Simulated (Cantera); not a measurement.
Predominance diagram of Sr at 1400 K against the partial pressures of O2 and F2 (log10, bar). Standard-state values (1 bar) from the NASA 1993 polynomials, evaluated with Cantera. Candidates: Sr(l), SrF2(s), SrO(s). Only these pure phases compete in this equilibrium. Not in the tables: the peroxide, oxide halides.

Q: Which phase is stable at these pairs, and which metal-bearing vapour leads over it? (0, -2.9); (-1.7, -20.1); (-3.4, -5.8); (-27, -20.1); (-10.1, -20.1); (-25.3, -11.5); (-25.3, -20.1)

A: 
| log p(O2) | log p(F2) | phase | chief vapour | log p (bar) |
|---|---|---|---|---|
| 0 | -2.9 | SrF2(s) | SrF2 | -6.8 |
| -1.7 | -20.1 | SrF2(s) | SrF2 | -6.8 |
| -3.4 | -5.8 | SrF2(s) | SrF2 | -6.8 |
| -27 | -20.1 | SrF2(s) | SrF2 | -6.8 |
| -10.1 | -20.1 | SrF2(s) | SrF2 | -6.8 |
| -25.3 | -11.5 | SrF2(s) | SrF2 | -6.8 |
| -25.3 | -20.1 | SrF2(s) | SrF2 | -6.8 |
